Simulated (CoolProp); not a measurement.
The fluid at 298.15 K and 1.96 MPa is throttled through a valve to 0.601 MPa with no heat exchange. The same conditions are run with several fluids, on thermodynamics alone (safety and materials aside).

Computed with CoolProp (reference Helmholtz-energy equation of state of each fluid (C3F8 (R218): Lemmon 2006; n-dodecane: Lemmon 2004; toluene: Lemmon 2006; R152A: Outcalt 1996; 1-butene: Lemmon 2005)).

```
fluid        temperature change (K)                       final phase  final density (kg/m³)
-----------  ----------------------  --------------------------------  ---------------------
C3F8 (R218)                   -13.0  two-phase, vapour fraction 0.174                    279
n-dodecane                     +0.6                            liquid                    746
toluene                        +0.6                            liquid                    862
R152A                          +0.1                            liquid                    899
1-butene                       +0.4                            liquid                    588
```
